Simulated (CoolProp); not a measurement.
Vapour pressure (kPa) of CF3OCH3 (HFE-143m): the reference equation beside estimates from Tc = 377.9 K, pc = 3645 kPa, ω = 0.289. Clausius-Clapeyron is anchored at 271 K with a constant enthalpy of vaporisation of 19.96 kJ/mol.

Values from CoolProp's reference Helmholtz-energy equation of state, Akasaka 2012.

```json
[
 {"T (K)": "268.8", "reference": "219.3", "Lee-Kesler": "220.2", "Clausius-Clapeyron": "221.0", "Redlich-Kwong": "364.2", "Soave-Redlich-Kwong": "220.1"},
 {"T (K)": "271", "reference": "237.6", "Lee-Kesler": "238.8", "Clausius-Clapeyron": "237.6", "Redlich-Kwong": "389.4", "Soave-Redlich-Kwong": "238.6"},
 {"T (K)": "273.1", "reference": "256.2", "Lee-Kesler": "257.6", "Clausius-Clapeyron": "254.4", "Redlich-Kwong": "414.6", "Soave-Redlich-Kwong": "257.5"},
 {"T (K)": "275.2", "reference": "275.9", "Lee-Kesler": "277.6", "Clausius-Clapeyron": "272.0", "Redlich-Kwong": "441.0", "Soave-Redlich-Kwong": "277.4"},
 {"T (K)": "277.4", "reference": "297.7", "Lee-Kesler": "299.7", "Clausius-Clapeyron": "291.5", "Redlich-Kwong": "469.8", "Soave-Redlich-Kwong": "299.6"},
 {"T (K)": "279.5", "reference": "319.8", "Lee-Kesler": "322.0", "Clausius-Clapeyron": "311.1", "Redlich-Kwong": "498.6", "Soave-Redlich-Kwong": "322.0"},
 {"T (K)": "281.6", "reference": "343.0", "Lee-Kesler": "345.6", "Clausius-Clapeyron": "331.7", "Redlich-Kwong": "528.6", "Soave-Redlich-Kwong": "345.6"},
 {"T (K)": "283.8", "reference": "368.8", "Lee-Kesler": "371.6", "Clausius-Clapeyron": "354.3", "Redlich-Kwong": "561.4", "Soave-Redlich-Kwong": "371.8"},
 {"T (K)": "285.9", "reference": "394.7", "Lee-Kesler": "397.8", "Clausius-Clapeyron": "377.0", "Redlich-Kwong": "594.0", "Soave-Redlich-Kwong": "398.2"},
 {"T (K)": "288.1", "reference": "423.3", "Lee-Kesler": "426.8", "Clausius-Clapeyron": "402.0", "Redlich-Kwong": "629.6", "Soave-Redlich-Kwong": "427.3"},
 {"T (K)": "290.2", "reference": "452.0", "Lee-Kesler": "455.8", "Clausius-Clapeyron": "427.0", "Redlich-Kwong": "664.9", "Soave-Redlich-Kwong": "456.6"},
 {"T (K)": "292.3", "reference": "482.2", "Lee-Kesler": "486.3", "Clausius-Clapeyron": "453.2", "Redlich-Kwong": "701.6", "Soave-Redlich-Kwong": "487.3"},
 {"T (K)": "294.5", "reference": "515.4", "Lee-Kesler": "519.8", "Clausius-Clapeyron": "481.8", "Redlich-Kwong": "741.5", "Soave-Redlich-Kwong": "521.2"},
 {"T (K)": "296.6", "reference": "548.7", "Lee-Kesler": "553.4", "Clausius-Clapeyron": "510.5", "Redlich-Kwong": "781.0", "Soave-Redlich-Kwong": "555.2"},
 {"T (K)": "298.7", "reference": "583.6", "Lee-Kesler": "588.6", "Clausius-Clapeyron": "540.4", "Redlich-Kwong": "822.0", "Soave-Redlich-Kwong": "590.8"}
]
```

Absolute difference from the reference over all 15 rows, mean and median: Lee-Kesler 0.7 and 0.8 %, Clausius-Clapeyron 3.8 and 3.9 %, Redlich-Kwong 52.7 and 52.2 %, Soave-Redlich-Kwong 0.8 and 0.8 %.
